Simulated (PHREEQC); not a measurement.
0.37 mol of Quartz (SiO2) reacts with 1 kg of water at 25 °C by the database's rate law, with 3.5 m² per mol, salt factor 1. Oxygen is held at 0.21 atm. CO2 is held at log p = -2.5 (atm). Nothing may precipitate in this run.

Base run: PHREEQC, ion-association model, phreeqc.dat. Each further column changes one thing. The table gives dissolved Si (mol/kgw).

| time (s) | base | surface area ten times larger | temperature from 25 to 40 °C |
|---|---|---|---|
| 2000 | 5.26e-11 | 5.26e-10 | 2.99e-10 |
| 5020 | 1.32e-10 | 1.32e-9 | 7.52e-10 |
| 12600 | 3.32e-10 | 3.32e-9 | 1.89e-9 |
| 31700 | 8.34e-10 | 8.34e-9 | 4.75e-9 |
| 79600 | 2.09e-9 | 2.09e-8 | 1.19e-8 |
| 126000 | 3.32e-9 | 3.32e-8 | 1.89e-8 |
| 317000 | 8.34e-9 | 8.34e-8 | 4.75e-8 |
| 796000 | 2.09e-8 | 2.09e-7 | 1.19e-7 |
| 2000000 | 5.26e-8 | 5.25e-7 | 2.99e-7 |

 At this temperature some constants are extrapolated from 25 °C, and those without enthalpy data are left unchanged.
